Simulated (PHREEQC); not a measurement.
PHREEQC input (Pitzer model, pitzer.dat):

```
SOLUTION 1
  temp 25
  units mol/kgw
  pH 7 charge
  S(6) 0.313038
  Fe 0.053
  Mg 0.26
END
```

Output:

```
Initial solution 1.

-----------------------------Solution composition------------------------------

	Elements           Molality       Moles

	Fe                5.300e-02   5.300e-02
	Mg                2.600e-01   2.600e-01
	S(6)              3.130e-01   3.130e-01

----------------------------Description of solution----------------------------

                                       pH  =   4.794      Charge balance
                                       pe  =   4.000
    Specific Conductance (µS/cm,  25°C)  = 30244
                        Density (g/cm³)  =   1.03635
                               Volume (L)  =   1.00290
                        Activity of water  =   0.994
                 Ionic strength (mol/kgw)  =   1.252e+00
                       Mass of water (kg)  =   1.000e+00
                 Total alkalinity (eq/kg)  =  -7.600e-05
                       Temperature (°C)  =  25.00
                  Electrical balance (eq)  =   5.149e-11
 Percent error, 100*(Cat-|An|)/(Cat+|An|)  =   0.00
                               Iterations  =  14
                         Gamma iterations  =   4
                      Osmotic coefficient  =   0.54063
                         Density of water  =   0.99704
                                  Total H  = 1.110125e+02
                                  Total O  = 5.675837e+01

----------------------------Distribution of species----------------------------

                                                    MacInnes  MacInnes
                                MacInnes       Log       Log       Log    mole V
   Species          Molality    Activity  Molality  Activity     Gamma  cm³/mol

   H+              2.842e-05   1.608e-05    -4.546    -4.794    -0.247      0.00
   OH-             1.763e-09   6.257e-10    -8.754    -9.204    -0.450     -1.72
   H2O             5.551e+01   9.939e-01     1.744    -0.003     0.000     18.07
Fe            5.300e-02
   Fe+2            5.300e-02   6.835e-03    -1.276    -2.165    -0.890    -20.28
Mg            2.600e-01
   Mg+2            2.600e-01   3.750e-02    -0.585    -1.426    -0.841    -20.03
   MgOH+           6.870e-09   3.599e-09    -8.163    -8.444    -0.281     (0)
S(6)          3.130e-01
   SO4-2           3.130e-01   2.067e-02    -0.504    -1.685    -1.180     19.84
   HSO4-           4.759e-05   3.166e-05    -4.323    -4.499    -0.177     41.20

------------------------------Saturation indices-------------------------------

  Phase               SI** log IAP   log K(298 K,   1 atm)

  Brucite          -8.95    -19.83  -10.88  Mg(OH)2
  Epsomite         -1.28     -3.13   -1.85  MgSO4:7H2O
  H2O(g)           -1.51     -0.00    1.50  H2O
  Hexahydrite      -1.56     -3.13   -1.57  MgSO4:6H2O
  Kieserite        -2.85     -3.11   -0.27  MgSO4:H2O
  Leonhardite      -2.23     -3.12   -0.89  MgSO4:4H2O
  Pentahydrite     -1.84     -3.12   -1.28  MgSO4:5H2O

**For a gas, SI = log10(fugacity). Fugacity = pressure * phi / 1 atm.
  For ideal gases, phi = 1.
```

Precipitation was switched off in this run. In brines, pH and single-ion activities rest on the MacInnes convention. Rows of some solids may be left out of the saturation table. The pe isn't typed and stays at its default of 4, so the indices of metals, sulfur and redox gases mean little.
